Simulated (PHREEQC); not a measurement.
Part of a PHREEQC output (ion-association model, phreeqc.dat) (species under 1e-09 mol/kgw left out):

```
Initial solution 1.

-----------------------------Solution composition------------------------------

	Elements           Molality       Moles

	N(-3)             2.000e-03   2.000e-03
	S(-2)             2.000e-03   2.000e-03

----------------------------Description of solution----------------------------

                                       pH  =   8.198      Charge balance
                                       pe  =   4.000
    Specific Conductance (µS/cm,  20°C)  = 226
                        Density (g/cm³)  =   1.00047
                               Volume (L)  =   0.99963
                        Activity of water  =   1.000
                 Ionic strength (mol/kgw)  =   1.889e-03
                       Mass of water (kg)  =   1.000e+00
                 Total alkalinity (eq/kg)  =   2.000e-03
                       Temperature (°C)  =  20.00
                           Pressure (atm)  = 50.00
                  Electrical balance (eq)  =  -1.351e-12
 Percent error, 100*(Cat-|An|)/(Cat+|An|)  =  -0.00
                               Iterations  =   5
                                  Total H  = 1.110224e+02
                                  Total O  = 5.550622e+01

----------------------------Distribution of species----------------------------

                                               Log       Log       Log    mole V
   Species          Molality    Activity  Molality  Activity     Gamma  cm³/mol

   OH-             1.186e-06   1.130e-06    -5.926    -5.947    -0.021     -4.06
   H+              6.625e-09   6.335e-09    -8.179    -8.198    -0.019      0.00
   H2O             5.551e+01   9.999e-01     1.744    -0.000     0.000     18.01
N(-3)         2.000e-03
   NH4+            1.889e-03   1.799e-03    -2.724    -2.745    -0.021     17.90
   NH3             1.114e-04   1.115e-04    -3.953    -3.953     0.000     24.28
S(-2)         2.000e-03
   HS-             1.887e-03   1.799e-03    -2.724    -2.745    -0.021     20.39
   H2S             1.127e-04   1.127e-04    -3.948    -3.948     0.000     37.05
   S-2             3.047e-08   2.523e-08    -7.516    -7.598    -0.082     (0)

------------------------------Saturation indices-------------------------------

  Phase               SI** log IAP   log K(293 K,  50 atm)

  H2(g)           -24.44    -27.55   -3.11  H2
  H2O(g)           -1.62     -0.00    1.62  H2O
  H2S(g)           -2.92    -10.94   -8.02  H2S
  NH3(g)           -5.83     -3.95    1.88  NH3
  O2(g)           -36.09    -38.97   -2.88  O2
  Sulfur           15.48     20.45    4.97  S

**For a gas, SI = log10(fugacity). Fugacity = pressure * phi / 1 atm.
  For ideal gases, phi = 1.
```

What share of the N does its main species hold, and what mean charge does dissolved N carry?

NH4+ holds 94 % of the N; over all its species the charge per N is 0.94.

Precipitation was switched off in this run. Under pressure, the constants of complexes without a molar volume in the database are unreliable. Rows of some solids may be left out of the saturation table. The pe isn't typed and stays at its default of 4, so the indices of metals, sulfur and redox gases mean little. Solids without a molar volume get a wrong pressure term in the table.
